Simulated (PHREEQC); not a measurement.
Ca(OH)2 is added in steps, without added water, to 1 kg of water holding 35 mmol/kgw MgCl2, 0.055 mmol/kgw Na2SO4 and 3 mmol/kgw KCl, at 50 °C. Oxygen alone is held at its pressure in air (log pO2 = -0.68). No CO2 enters from the air. Only these solids could form: Gypsum, Brucite, Portlandite, Halite, Mirabilite, Epsomite.

Base run: PHREEQC, ion-association model, wateq4f.dat. Each further column changes one thing. The table gives CaSO4 (mol/kgw).

```csv
Ca(OH)2 added (mol),base,Na2SO4 from 5.5e-05 to 1.1e-05 mol/kgw,0.061 mol/kgw HBr added,KCl left out,no solid may form
0,0,0,0,0,0
0.0037,2.20e-6,4.40e-7,8.11e-7,2.22e-6,2.32e-6
0.0074,4.54e-6,(withheld),(withheld),4.59e-6,5.02e-6
0.0111,7.04e-6,(withheld),2.70e-6,7.12e-6,8.04e-6
0.0148,9.71e-6,1.94e-6,3.83e-6,9.82e-6,1.12e-5
0.0185,1.26e-5,2.52e-6,5.14e-6,1.27e-5,(withheld)
0.0222,1.57e-5,3.13e-6,6.69e-6,1.58e-5,1.67e-5
0.0259,1.90e-5,3.79e-6,(withheld),1.92e-5,1.88e-5
0.0296,2.25e-5,4.51e-6,1.09e-5,2.28e-5,2.05e-5
0.0333,2.64e-5,5.28e-6,1.28e-5,2.68e-5,2.19e-5
0.037,2.86e-5,(withheld),1.46e-5,2.90e-5,2.30e-5
```

Fill in the missing entries.


- 0.0074, Na2SO4 from 5.5e-05 to 1.1e-05 mol/kgw: 9.08e-7
- 0.0074, 0.061 mol/kgw HBr added: 1.70e-6
- 0.0111, Na2SO4 from 5.5e-05 to 1.1e-05 mol/kgw: 1.41e-6
- 0.0185, no solid may form: 1.41e-5
- 0.0259, 0.061 mol/kgw HBr added: 8.56e-6
- 0.037, Na2SO4 from 5.5e-05 to 1.1e-05 mol/kgw: 5.72e-6

At this temperature some constants are extrapolated from 25 °C, and those without enthalpy data are left unchanged. In at least one series the solution becomes supersaturated in solids that the run did not let form, among them Brucite, Portlandite.
